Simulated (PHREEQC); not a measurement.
Part of a PHREEQC output (ion-association model, phreeqc.dat) (species under 1e-09 mol/kgw left out):

```
Initial solution 1.

-----------------------------Solution composition------------------------------

	Elements           Molality       Moles

	Cu(2)             1.700e-02   1.700e-02
	S(6)              1.700e-02   1.700e-02

----------------------------Description of solution----------------------------

                                       pH  =   4.363      Charge balance
                                       pe  =   4.000
    Specific Conductance (µS/cm,  70°C)  = 4796
                        Density (g/cm³)  =   0.98042
                               Volume (L)  =   1.02274
                        Activity of water  =   1.000
                 Ionic strength (mol/kgw)  =   4.242e-02
                       Mass of water (kg)  =   1.000e+00
                 Total alkalinity (eq/kg)  =   3.781e-14
                       Temperature (°C)  =  70.00
                  Electrical balance (eq)  =  -2.839e-12
 Percent error, 100*(Cat-|An|)/(Cat+|An|)  =  -0.00
                               Iterations  =   7
                                  Total H  = 1.110127e+02
                                  Total O  = 5.557434e+01

----------------------------Distribution of species----------------------------

                                               Log       Log       Log    mole V
   Species          Molality    Activity  Molality  Activity     Gamma  cm³/mol

   H+              5.106e-05   4.338e-05    -4.292    -4.363    -0.071      0.00
   OH-             4.606e-09   3.723e-09    -8.337    -8.429    -0.093     -3.94
   H2O             5.551e+01   9.995e-01     1.744    -0.000     0.000     18.43
Cu(2)         1.700e-02
   Cu+2            1.053e-02   4.985e-03    -1.977    -2.302    -0.325    -27.17
   CuSO4           6.341e-03   6.403e-03    -2.198    -2.194     0.004     16.49
   Cu2(OH)2+2      6.313e-05   2.801e-05    -4.200    -4.553    -0.353     (0)
   CuOH+           1.413e-06   1.149e-06    -5.850    -5.940    -0.090     (0)
   Cu(OH)2         5.476e-08   5.530e-08    -7.262    -7.257     0.004     (0)
S(6)          1.700e-02
   SO4-2           1.058e-02   4.802e-03    -1.975    -2.319    -0.343     16.63
   CuSO4           6.341e-03   6.403e-03    -2.198    -2.194     0.004     16.49
   HSO4-           7.671e-05   6.261e-05    -4.115    -4.203    -0.088     41.62

------------------------------Saturation indices-------------------------------

  Phase               SI** log IAP   log K(343 K,   1 atm)

  H2(g)           -16.91    -20.04   -3.14  H2
  H2O(g)           -0.52     -0.00    0.51  H2O
  O2(g)           -36.58    -39.67   -3.09  O2

**For a gas, SI = log10(fugacity). Fugacity = pressure * phi / 1 atm.
  For ideal gases, phi = 1.
```

Task: What share of the S does its main species hold, and what mean charge does dissolved S carry?

Result: SO4-2 holds 62 % of the S; over all its species the charge per S is -1.25.

Precipitation was switched off in this run. Complexes and solids missing from the database can't appear. Away from 25 °C the constants follow the database's enthalpies or fits; those with neither stay at their 25 °C values. Rows of some solids may be left out of the saturation table. The pe isn't typed and stays at its default of 4, so the indices of metals, sulfur and redox gases mean little. Solids whose constants lack an enthalpy keep their 25 °C log K in the table.
